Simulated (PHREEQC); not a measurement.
A made-up water analysis in mg/L, 10 °C, pH 7.45, pe -1.5: Na 15.8; K 1.71; Ca 6.53; Mg 37; Cl 81.9; S(6) as SO4 14.4; Alkalinity as HCO3 96.5; Zn 0.921; Si as SiO2 0.739; Sr 0.393; B 0.0275; Ba 1.64; Mn(2) 0.0243.

Valence states are taken as typed.

All values are PHREEQC results (ion-association model, phreeqc.dat), not measurements.

This is a speciation only: nothing precipitates in the calculation.

Problem. Order these S species by the share of S that they hold, largest first: NaSO4-, CaSO4, SO4-2, MgSO4, BaSO4.

Solution. SO4-2 (87 %), MgSO4 (11 %), CaSO4 (1.2 %), BaSO4 (0.27 %), NaSO4- (0.20 %)

The pH is 7.45 and the ionic strength 0.00592 mol/kgw. The solution is supersaturated, for example in Barite, so a real one may precipitate; this is no full list. Species that the database lacks are ignored. Away from 25 °C the constants follow the database's enthalpies or fits; those with neither stay at their 25 °C values. The database's zinc carbonate complexes are estimates, stronger than later reviews accept.
